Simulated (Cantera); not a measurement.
Standard-state values (1 bar) from the NASA 1993 polynomials, evaluated with Cantera. Values are per mole of reaction as written; species without (g) are pure solids or liquids, kept so even where they would boil at 1 bar.

2 Ti2O3 + 2 Cl2(g) = TiCl4 + 3 TiO2, with ΔH° = -596.7 kJ and ΔS° = -197.6 J/K at 300 K.

Question: How far is the shortcut ΔG° ≈ ΔH°(300 K) − T·ΔS°(300 K) from the full temperature-dependent value at 350, 400, 450, 500, 550 K?

Answer: 
| T (K) | shortcut (kJ) | full (kJ) | difference (kJ) | difference in log10 K |
|---|---|---|---|---|
| 350 | -527.6 | -527.8 | 0.2 | -0.03 |
| 400 | -517.7 | -518.4 | 0.7 | -0.09 |
| 450 | -507.8 | -509.2 | 1.4 | -0.16 |
| 500 | -497.9 | -499.9 | 2.0 | -0.21 |
| 550 | -488.0 | -490.6 | 2.5 | -0.24 |
The shortcut ignores the heat-capacity change of the reaction.
